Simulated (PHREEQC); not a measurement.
FeCl3 is added in steps, without added water, to 1 kg of water holding 0.0082 mol/kgw HF, 0.0077 mol/kgw NH4F, 3.9e-05 mol/kgw H2SiF6 and 0.044 mol/kgw H2SO4, at 55 °C. Oxygen alone is held at its pressure in air (log pO2 = -0.68). No CO2 enters from the air. Solids allowed: Quartz, Fe(OH)3(a). Others were left out.

Base run: PHREEQC, ion-association model, phreeqc.dat. Each further column changes one thing. The table gives HF (mol/kgw).

```
FeCl3 added (mol)      base  diluted 100-fold with water  H2SO4 from 0.044 to 0.0088 mol/kgw  temperature from 55 to 45 °C  no solid may form
-----------------  --------  ---------------------------  ----------------------------------  ----------------------------  -----------------
0                    0.0157                     0.000107                              0.0147                        0.0156             0.0157
0.01625             0.00235                      1.06e-6                            0.000660                       0.00222            0.00235
0.02708             0.00122                      8.93e-7                            0.000281                       0.00113            0.00122
0.04333            0.000652                      7.78e-7                            0.000163                      0.000577           0.000652
0.05958            0.000434                      7.06e-7                            0.000126                      0.000370           0.000434
0.07042            0.000358                      6.67e-7                            0.000112                      0.000300           0.000358
0.08667            0.000288                      6.17e-7                             9.88e-5                      0.000236           0.000288
0.1029             0.000245                      5.74e-7                             8.92e-5                      0.000198           0.000245
0.1138             0.000224                      5.48e-7                             8.42e-5                      0.000181           0.000224
0.13               0.000201                      5.13e-7                             7.79e-5                      0.000161           0.000201
```

Constants without temperature data keep their 25 °C values here. SiF6-2 is the database's only silicon fluoride. Fluoro complexes past AlF4- and FeF3 are missing from the database.
